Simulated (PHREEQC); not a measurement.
PHREEQC input (ion-association model, phreeqc.dat):

```
SOLUTION 1
  temp 5
  units mol/kgw
  pH 7 charge
  N(5) 0.0064
  Pb 0.0032
  S(6) 0.041
  Mg 0.041
END
```

Output (species under 1e-08 mol/kgw left out):

```
Initial solution 1.

-----------------------------Solution composition------------------------------

	Elements           Molality       Moles

	Mg                4.100e-02   4.100e-02
	N(5)              6.400e-03   6.400e-03
	Pb                3.200e-03   3.200e-03
	S(6)              4.100e-02   4.100e-02

----------------------------Description of solution----------------------------

                                       pH  =   5.651      Charge balance
                                       pe  =   4.000
    Specific Conductance (µS/cm,   5°C)  = 3087
                        Density (g/cm³)  =   1.00602
                               Volume (L)  =   0.99998
                        Activity of water  =   0.999
                 Ionic strength (mol/kgw)  =   1.105e-01
                       Mass of water (kg)  =   1.000e+00
                 Total alkalinity (eq/kg)  =   9.855e-15
                       Temperature (°C)  =   5.00
                  Electrical balance (eq)  =   1.283e-11
 Percent error, 100*(Cat-|An|)/(Cat+|An|)  =   0.00
                               Iterations  =   7
                                  Total H  = 1.110124e+02
                                  Total O  = 5.568942e+01

----------------------------Distribution of species----------------------------

                                               Log       Log       Log    mole V
   Species          Molality    Activity  Molality  Activity     Gamma  cm³/mol

   H+              2.706e-06   2.234e-06    -5.568    -5.651    -0.083      0.00
   H2O             5.551e+01   9.987e-01     1.744    -0.001     0.000     18.02
Mg            4.100e-02
   Mg+2            2.740e-02   1.116e-02    -1.562    -1.952    -0.390    -20.42
   MgSO4           1.360e-02   1.395e-02    -1.866    -1.855     0.011      4.78
N(5)          6.400e-03
   NO3-            6.366e-03   4.785e-03    -2.196    -2.320    -0.124     27.05
   PbNO3+          3.394e-05   2.653e-05    -4.469    -4.576    -0.107     (0)
Pb            3.200e-03
   PbSO4           1.904e-03   1.953e-03    -2.720    -2.709     0.011     (0)
   Pb+2            1.004e-03   3.749e-04    -2.998    -3.426    -0.428    -14.82
   Pb(SO4)2-2      2.541e-04   9.492e-05    -3.595    -4.023    -0.428     (0)
   PbNO3+          3.394e-05   2.653e-05    -4.469    -4.576    -0.107     (0)
   PbOH+           4.179e-06   3.267e-06    -5.379    -5.486    -0.107     (0)
   Pb2OH+3         2.514e-07   2.742e-08    -6.600    -7.562    -0.962     (0)
S(6)          4.100e-02
   SO4-2           2.498e-02   9.263e-03    -1.602    -2.033    -0.431     11.23
   MgSO4           1.360e-02   1.395e-02    -1.866    -1.855     0.011      4.78
   PbSO4           1.904e-03   1.953e-03    -2.720    -2.709     0.011     (0)
   Pb(SO4)2-2      2.541e-04   9.492e-05    -3.595    -4.023    -0.428     (0)
   HSO4-           1.730e-06   1.352e-06    -5.762    -5.869    -0.107     38.44

------------------------------Saturation indices-------------------------------

  Phase               SI** log IAP   log K(278 K,   1 atm)

  Anglesite         2.44     -5.46   -7.90  PbSO4
  H2(g)           -19.32    -22.36   -3.03  H2
  H2O(g)           -2.06     -0.00    2.06  H2O
  O2(g)           -51.87    -54.58   -2.71  O2
  Pb(OH)2          -1.01      7.87    8.89  Pb(OH)2

**For a gas, SI = log10(fugacity). Fugacity = pressure * phi / 1 atm.
  For ideal gases, phi = 1.
```

No solid was allowed to form. Examples of supersaturated solids here: Anglesite. Others may be too. Constants without temperature data keep their 25 °C values here. Rows of some solids may be left out of the saturation table. The pe isn't typed and stays at its default of 4, so the indices of metals, sulfur and redox gases mean little. Solids whose constants lack an enthalpy keep their 25 °C log K in the table.
